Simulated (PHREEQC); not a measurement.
PHREEQC input (Pitzer model, pitzer.dat):

```
SOLUTION 1
  temp 30
  units mol/kgw
  pH 7 charge
  Br 3.3
  Na 3.3
  Cl 7.94
  Ba 0.67
  Ca 3.3
END
```

Output (species under 1e-10 mol/kgw left out):

```
Initial solution 1.

-----------------------------Solution composition------------------------------

	Elements           Molality       Moles

	Ba                6.700e-01   6.700e-01
	Br                3.300e+00   3.300e+00
	Ca                3.300e+00   3.300e+00
	Cl                7.940e+00   7.940e+00
	Na                3.300e+00   3.300e+00

----------------------------Description of solution----------------------------

                                       pH  =   5.022      Charge balance
                                       pe  =   4.000
    Specific Conductance (µS/cm,  30°C)  = 183979
                        Density (g/cm³)  =   1.49418
                               Volume (L)  =   1.23501
                        Activity of water  =   0.526
                 Ionic strength (mol/kgw)  =   1.521e+01
                       Mass of water (kg)  =   1.000e+00
                 Total alkalinity (eq/kg)  =   5.594e-15
                       Temperature (°C)  =  30.00
                  Electrical balance (eq)  =   5.369e-12
 Percent error, 100*(Cat-|An|)/(Cat+|An|)  =   0.00
                               Iterations  =  13
                         Gamma iterations  =   6
                      Osmotic coefficient  =   1.92434
                         Density of water  =   0.99564
                                  Total H  = 1.110124e+02
                                  Total O  = 5.550622e+01

----------------------------Distribution of species----------------------------

                                                    MacInnes  MacInnes
                                MacInnes       Log       Log       Log    mole V
   Species          Molality    Activity  Molality  Activity     Gamma  cm³/mol

   OH-             1.810e-07   8.124e-10    -6.742    -9.090    -2.348     16.45
   H+              1.810e-07   9.512e-06    -6.742    -5.022     1.721      0.00
   H2O             5.551e+01   5.264e-01     1.744    -0.279     0.000     18.09
Ba            6.700e-01
   Ba+2            6.700e-01   6.161e-02    -0.174    -1.210    -1.036      1.51
Br            3.300e+00
   Br-             3.300e+00   8.547e+00     0.519     0.932     0.413     26.47
Ca            3.300e+00
   Ca+2            3.300e+00   2.092e+02     0.519     2.321     1.802    -10.37
Cl            7.940e+00
   Cl-             7.940e+00   6.963e+00     0.900     0.843    -0.057     21.06
Na            3.300e+00
   Na+             3.300e+00   1.633e+01     0.519     1.213     0.694      2.81

------------------------------Saturation indices-------------------------------

  Phase               SI** log IAP   log K(303 K,   1 atm)

  H2O(g)           -1.66     -0.28    1.38  H2O
  Halite            0.46      2.06    1.59  NaCl
  Portlandite     -10.67    -15.86   -5.19  Ca(OH)2

**For a gas, SI = log10(fugacity). Fugacity = pressure * phi / 1 atm.
  For ideal gases, phi = 1.
```

No solid was allowed to form. Saturation is exceeded, for instance for Halite; the values hold only as long as no solid forms. Complexes and solids missing from the database can't appear. Rows of some solids may be left out of the saturation table. The pe isn't typed and stays at its default of 4, so the indices of metals, sulfur and redox gases mean little.
